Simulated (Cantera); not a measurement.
A freely propagating, adiabatic, planar premixed flame of C₂H₆ : O₂ : N₂ = 1 : 3.18 : 15.9 (molar parts), unburnt at 698 K and 7500 Torr; mixture-averaged transport, grid criteria slope 0.08 and curve 0.16, no radiation.

Detailed kinetics in Cantera: GRI-Mech 3.0 (53 species, 325 reactions). Burning velocities carry a grid error of a few per cent, more on coarse grids.

x: mole fraction of selected species; z is measured from the peak of heat release.

| z (mm) | T (K) | u (m/s) | x C₂H₆ | x O₂ | x CH₃ | x HCN | x CO₂ | x H₂ |
|---|---|---|---|---|---|---|---|---|
| -0.171 | 699 | 0.679 | 0.0497 | 0.158 | <1e-8 | <1e-8 | 2.69e-6 | 0.00152 |
| -0.114 | 705 | 0.687 | 0.0495 | 0.157 | <1e-8 | ? | ? | ? |
| -0.0857 | 722 | 0.705 | 0.0491 | 0.155 | <1e-8 | 5.05e-8 | 0.000157 | 0.00545 |
| -0.0571 | 799 | 0.787 | 0.0469 | 0.147 | 4.68e-8 | 2.87e-7 | 0.000953 | 0.00867 |
| -0.0286 | 1145 | 1.15 | 0.0316 | 0.113 | 3.73e-5 | 1.85e-6 | 0.00681 | 0.0134 |
| -0.0143 | 1500 | 1.53 | 0.0120 | 0.0755 | 0.000710 | 4.08e-6 | 0.0157 | 0.0158 |
| 0 | 1852 | 1.91 | 0.000542 | 0.0368 | 0.000942 | 7.73e-6 | 0.0299 | 0.0155 |
| 0.0143 | 2024 | 2.08 | 1.05e-6 | 0.0161 | 0.000136 | 7.95e-6 | 0.0448 | 0.0124 |
| 0.0286 | 2092 | 2.14 | <1e-8 | 0.00867 | 9.95e-6 | 4.09e-6 | 0.0550 | 0.0109 |
| 0.0571 | 2159 | 2.20 | <1e-8 | 0.00436 | 6.45e-8 | 8.83e-7 | 0.0635 | 0.0103 |
| 0.114 | 2213 | 2.25 | <1e-8 | 0.00207 | <1e-8 | 9.76e-8 | 0.0677 | 0.00973 |
| 0.229 | 2247 | 2.28 | <1e-8 | 0.000833 | <1e-8 | <1e-8 | 0.0695 | 0.00911 |
| 0.457 | 2264 | 2.29 | <1e-8 | ? | <1e-8 | <1e-8 | 0.0704 | 0.00879 |

Question: Complete the blanks.

Answer: 
- -0.114, x HCN: 1.23e-8
- -0.114, x CO₂: 3.65e-5
- -0.114, x H₂: 0.00351
- 0.457, x O₂: 0.000296
